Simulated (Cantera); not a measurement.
A Cantera script and what it prints.

```python
import numpy as np
import cantera as ct

gas_names = """
    C CF CF2 CF3 CF4 C2 C2F2 C2F4 C3 C4 C5 F F2
""".split()
cond_names = """
    C(gr)
""".split()


def load(file, names, dense=False):
    # The tables refer to 1 bar. Condensed volumes are neglected.
    table = {s.name: s for s in ct.Species.list_from_file(file)}
    out = []
    for n in names:
        d = dict(table[n].input_data)
        d["thermo"] = dict(d["thermo"], **{"reference-pressure": 1e5})
        if dense:
            d["equation-of-state"] = {"model": "constant-volume", "density": "1e6 g/cm^3"}
        out.append(ct.Species.from_dict(d))
    return out


gas = ct.Solution(thermo="ideal-gas", species=load("nasa_gas.yaml", gas_names))
cond = {s.name: ct.Solution(thermo="fixed-stoichiometry", species=[s], name=s.name)
        for s in load("nasa_condensed.yaml", cond_names, dense=True)}
atoms = {
    'c-C4F8': {'C': 4, 'F': 8},
    'F2': {'F': 2},
}
top_T = {'C(gr)': 4500}  # K; cautious upper limits of use, not melting points


def equilibrate(T, P, feed):
    n = {}
    for name, mol in feed.items():
        for a, k in atoms[name].items():
            n[a] = n.get(a, 0.0) + k * mol
    gas.TPX = T, P, n
    mass = sum(n.values()) * gas.mean_molecular_weight
    gas.equilibrate("TP")
    valid = [c for c in cond.values() if c.min_temp <= T <= top_T.get(c.name, c.max_temp)]
    mix = ct.Mixture([(gas, mass / gas.mean_molecular_weight)] + [(c, 0.0) for c in valid])
    mix.T, mix.P = T, P
    mix.equilibrate("TP", solver="vcs", rtol=1e-11, max_steps=5000)
    return mix


results = []
feed = {'c-C4F8': 1, 'F2': 0.095}  # mol
T = 1375  # K
P = 600  # Pa
mix = equilibrate(T, P, feed)
results.append((T, P, feed, dict(zip(mix.species_names, mix.species_moles))))
print(gas.report(threshold=0.001))
for i in range(1, mix.n_phases):
    print(f"{mix.phase(i).name:16s} {mix.phase_moles(i):12.5e} mol")
```

Result:

```
       temperature   1375 K
          pressure   600 Pa
           density   0.0046185 kg/m^3
  mean mol. weight   88.001 kg/kmol
   phase of matter   gas

                          1 kg             1 kmol
                     ---------------   ---------------
          enthalpy       -9.4862e+06       -8.3479e+08  J
   internal energy       -9.6161e+06       -8.4623e+08  J
           entropy            4951.2        4.3571e+05  J/K
    Gibbs function       -1.6294e+07       -1.4339e+09  J
 heat capacity c_p            1164.9        1.0252e+05  J/K
 heat capacity c_v            1070.5             94201  J/K

                      mass frac. Y      mole frac. X     chem. pot. / RT
                     ---------------   ---------------   ---------------
               CF4           0.99994            0.9999           -125.43
     [  +12 minor]        5.9647e-05        0.00010242

C(gr)             1.95242e+00 mol
```

Method: chemical equilibrium by Gibbs-energy minimisation in Cantera with the NASA 1993 tables (ideal gas, pure condensed phases). The feed counts by its element totals alone. Gases not in the tables: C2F6 and larger saturated fluorocarbons.
